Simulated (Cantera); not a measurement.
Standard-state values (1 bar) from the NASA 1993 polynomials, evaluated with Cantera. Values are per mole of reaction as written; species without (g) are pure solids or liquids, kept so even where they would boil at 1 bar. NbO: taken at fixed stoichiometry.

4 Al + O₂(g) = 2 Al₂O(g), with ΔH° = -290.4 kJ and ΔS° = 186.2 J/K at 300 K.

Q: How far is the shortcut ΔG° ≈ ΔH°(300 K) − T·ΔS°(300 K) from the full temperature-dependent value at 1623, 1648, 1673, 1698, 1723 K?

A: 
```tsv
T (K)	shortcut (kJ)	full (kJ)	difference (kJ)	difference in log10 K	condensed phases
1623	-592.6	-519.3	-73.3	2.36	Al(l)
1648	-597.2	-521.4	-75.8	2.40	Al(l)
1673	-601.9	-523.5	-78.4	2.45	Al(l)
1698	-606.6	-525.6	-80.9	2.49	Al(l)
1723	-611.2	-527.7	-83.5	2.53	Al(l)
```
The shortcut ignores heat capacities and the phase changes listed.
